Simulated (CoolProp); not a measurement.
A single-stage vapour-compression cycle with the fluid: evaporating at 237.15 K (dew point), condensing at 287.15 K (bubble point), superheat 0 K, subcooling 2 K, compressor efficiency 0.7, no pressure losses. The same conditions are run with several fluids, on thermodynamics alone (safety and materials aside).

The numbers come from the reference Helmholtz-energy equation of state of each fluid (1-butene: Lemmon 2005; propylene: Lemmon 2013; C3F8 (R218): Lemmon 2006; dimethyl ether: Wu 2011; R142b: Lemmon 2006; carbonyl sulfide: Lemmon 2006) in CoolProp.

```csv
fluid,cooling COP,pressure ratio,discharge temperature (K),refrigerating effect (kJ/kg),volumetric capacity (kJ/m³)
1-butene,2.81,7.80,318.6,316,246
propylene,2.71,5.20,324.3,312,1170
C3F8 (R218),2.20,6.07,287.1,54.9,581
dimethyl ether,2.81,7.00,335.4,368,535
R142b,2.81,8.06,321.2,179,273
carbonyl sulfide,2.75,5.16,369.0,239,1420
```

The compression ends wet for: C3F8 (R218).
